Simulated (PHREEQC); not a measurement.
Solution (25 °C): 0.033 mol/kgw ZnSO4, 0.0037 mol/kgw CaCl2, 0.0013 mol/kgw NaF and 0.11 mol/kgw NaCl. Closed to the air; pH follows from the charge balance.

Model: ion-association model, phreeqc.dat, run in PHREEQC.

Task: Give the saturation index SI = log(IAP/K) of Fluorite (CaF2), Zn(OH)2(e) (Zn(OH)2), Halite (NaCl), before anything precipitates. Which could form?

Result: Fluorite +1.39; Zn(OH)2(e) -2.61; Halite -3.75. Supersaturated: Fluorite. (pH 5.54.)
